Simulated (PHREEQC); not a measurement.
**Reverse-osmosis permeate: an equilibrium model**

A made-up water analysis in mmol/kgw, 20 °C, pH 5.91, pe 8.3:

| constituent | mmol/kgw |
|---|---|
| Na | 0.0582 |
| K | 0.15 |
| Ca | 0.0339 |
| Mg | 0.00526 |
| Cl | 0.121 |
| S(6) | 0.0397 |
| Alkalinity (meq/kgw) | 0.0879 |
| Cu(2) | 0.00268 |
| Br | 0.00135 |
| Si | 0.00361 |
| O(0) (counted as O atoms) | 0.000132 |
| Zn | 0.0053 |

Cl is adjusted to close the charge balance.
Valence states are taken as typed.

Model: ion-association model, wateq4f.dat, run in PHREEQC.

Give the saturation index SI = log(IAP/K) of ZnCO3:H2O (ZnCO3:H2O), Malachite (Cu2(OH)2CO3), Cu(OH)2 (Cu(OH)2), Zn(OH)2-e (Zn(OH)2), Chalcedony (SiO2), before anything precipitates. Which could form?

ZnCO3:H2O -3.59; Malachite -3.02; Cu(OH)2 -2.66; Zn(OH)2-e -5.00; Chalcedony -1.83. All of them are undersaturated. (pH 5.91.)

A positive SI says that a solid can form, not how fast.
